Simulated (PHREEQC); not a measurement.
Predominance of Mn at 25 °C: total Mn 1e-07 mol/kgw, in an inert sodium salt; pH is set by adding NaOH or an inert acid, and the ionic strength runs from 0.10 to 0.49 mol/kgw over the map. No CO2 enters from the air. The second axis is log10 of total C(4) in mol/kgw; Mn is present as Mn(2), closed to oxygen. The run lets Rhodochrosite, Pyrochroite precipitate or redissolve, and no other solid.  Each point names the form that holds most of the Mn.

All values are PHREEQC results (ion-association model, wateq4f.dat), not measurements.

```
log total C(4) | pH from 2 to 12 in steps of 0.62
    -1 | a a a a a a a d d b b b b b b b b
 -1.33 | a a a a a a a a d b b b b b b b b
 -1.67 | a a a a a a a a a a b b b b b b b
    -2 | a a a a a a a a a a b b b b b b b
 -2.33 | a a a a a a a a a a a b b b b b b
 -2.67 | a a a a a a a a a a a b b b b b c
    -3 | a a a a a a a a a a a a b b b b c
 -3.33 | a a a a a a a a a a a a b b b c c
 -3.67 | a a a a a a a a a a a a a b b c c
    -4 | a a a a a a a a a a a a a a a c c
 -4.33 | a a a a a a a a a a a a a a a c c
 -4.67 | a a a a a a a a a a a a a a a c c
    -5 | a a a a a a a a a a a a a a a c c
```

Key: a = Mn+2, b = MnCO3 (aq), c = MnOH+, d = MnHCO3+.

Phases and species missing from the database can't appear, and slow reactions may keep a real system off this map.
